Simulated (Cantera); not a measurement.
A perfectly stirred reactor is fed with 9.74 % C₂H₆, 20.1 % O₂, 70.2 % N₂, equivalence ratio 1.7, at 6.90 bar; it is adiabatic with a 648 K inlet, and is followed from long to short residence time, starting on the burning branch (τ in s: 0.074, 0.032, 0.014, 0.006, 0.0026, 0.0011, 0.00049, 0.00021, 9.2e-05, 4e-05, 1.7e-05, 7.5e-06).

Cantera simulation using GRI-Mech 3.0 (53 species, 325 reactions); the numbers are that mechanism's predictions, not measurements.

x: mole fraction; the columns are a selection and need not sum to one.

| τ (s) | T (K) | x C₂H₆ | x O₂ | x CH₂CO | x H₂O | x CO₂ | x HCO |
|---|---|---|---|---|---|---|---|
| 0.074 | 2133 | 4.17e-7 | 3.65e-5 | ? | 0.140 | 0.0343 | 1.37e-7 |
| 0.032 | 2135 | 1.00e-6 | 8.07e-5 | ? | 0.141 | 0.0347 | 1.53e-7 |
| 0.014 | 2139 | 2.36e-6 | 0.000173 | ? | 0.143 | 0.0353 | 1.83e-7 |
| 0.0060 | 2142 | 5.50e-6 | 0.000371 | ? | 0.146 | 0.0363 | 2.43e-7 |
| 0.0026 | 2144 | 1.23e-5 | 0.000761 | ? | 0.149 | 0.0373 | 3.60e-7 |
| 0.0011 | 2141 | 2.79e-5 | 0.00154 | ? | 0.152 | 0.0380 | 6.08e-7 |
| 0.00049 | 2129 | 6.06e-5 | 0.00291 | ? | 0.154 | 0.0380 | 1.08e-6 |
| 0.00021 | 2101 | 0.000143 | 0.00565 | ? | 0.156 | 0.0368 | 2.11e-6 |
| 9.2e-5 | 2040 | 0.000390 | 0.0116 | ? | 0.154 | 0.0332 | 4.19e-6 |
| 4.0e-5 | 648 | 0.0974 | 0.201 | <1e-12 | <1e-12 | <1e-12 | <1e-12 |
| 1.7e-5 | 648 | 0.0974 | 0.201 | <1e-12 | <1e-12 | <1e-12 | <1e-12 |
| 7.5e-6 | 648 | 0.0974 | 0.201 | <1e-12 | <1e-12 | <1e-12 | <1e-12 |

Fill in the missing entries.


- 0.074, x CH₂CO: 1.07e-6
- 0.032, x CH₂CO: 2.55e-6
- 0.014, x CH₂CO: 5.79e-6
- 0.0060, x CH₂CO: 1.26e-5
- 0.0026, x CH₂CO: 2.53e-5
- 0.0011, x CH₂CO: 4.90e-5
- 0.00049, x CH₂CO: 8.81e-5
- 0.00021, x CH₂CO: 0.000163
- 9.2e-5, x CH₂CO: 0.000332
